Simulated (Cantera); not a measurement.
Standard-state values (1 bar) from the NASA 1993 polynomials, evaluated with Cantera. Values are per mole of reaction as written; species without (g) are pure solids or liquids, kept so even where they would boil at 1 bar. The tables' values for C2F4 are old estimates.

Q: Between 1048 and 1448 K, where is each reaction favourable under standard conditions?
- 8 CH3F(g) = 6 CH4(g) + 2 F2(g) + C2F4(g)
- 3 CF4(g) + C3H8(g) = 4 CHF3(g) + C2H4(g)
- 4 CH3(g) = CH4(g) + C3H8(g)

A: 
- 8 CH3F(g) = 6 CH4(g) + 2 F2(g) + C2F4(g): ΔG° is 729 kJ at 1048 K and 694 kJ at 1448 K; it stays positive (K < 1). ΔH° is 827 kJ and ΔS° 92 J/K at 1448 K.
- 3 CF4(g) + C3H8(g) = 4 CHF3(g) + C2H4(g): ΔG° is -22 kJ at 1048 K and -96 kJ at 1448 K; it stays negative (K > 1). ΔH° is 168 kJ and ΔS° 183 J/K at 1448 K.
- 4 CH3(g) = CH4(g) + C3H8(g): ΔG° is -419 kJ at 1048 K and -285 kJ at 1448 K; it stays negative (K > 1). ΔH° is -766 kJ and ΔS° -332 J/K at 1448 K.
